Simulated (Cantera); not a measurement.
A closed system holds: 1 mol CF4, 0.07 mol H2, at 2027 °C and 10.0 Pa.

Equilibrium computed with Cantera from the NASA thermochemical tables; the gas is ideal and each condensed phase is pure. Candidate condensed phases: C, C6H6, C7H8, C8H18; 95 gas species. Rates play no part.

Base state: F 0.906, CF2 0.0425, HF 0.0364, CF 0.0151, C3 0.000167, C 8.37e-5, CF3 4.98e-5, H 4.47e-5 (mole fractions); condensed: C(graphite).

Task: What changes in the equilibrium state with this change: temperature from 2027 °C to 525 °C?

Result: 
```tsv
species	before	after
CF4	1.97e-5	0.873
HF	0.0364	0.127
F	0.906	<1e-9
CF2	0.0425	<1e-9
CF	0.0151	<1e-9
C3	0.000167	<1e-9
C	8.37e-5	<1e-9
CF3	4.98e-5	<1e-9
H	4.47e-5	<1e-9
C2	1.49e-5	<1e-9
C(graphite), mol	0.776	0.0350
```
Condensed phases not in the tables: fluorocarbon polymer. Gases not in the tables: C2F6 and larger saturated fluorocarbons.

Task: What changes in the equilibrium state with this change: CF4 replaced by CHF3?

Result: 
```json
[
 {"species": "F", "before": "0.906", "after": "0.586"},
 {"species": "HF", "before": "0.0364", "after": "0.386"},
 {"species": "CF2", "before": "0.0425", "after": "0.0178"},
 {"species": "CF", "before": "0.0151", "after": "0.00976"},
 {"species": "H", "before": "4.47e-5", "after": "0.000732"},
 {"species": "CF4", "before": "1.97e-5", "after": "3.45e-6"},
 {"species": "CF3", "before": "4.98e-5", "after": "1.35e-5"},
 {"species": "C(graphite), mol", "before": "0.776", "after": "0.917"}
]
```
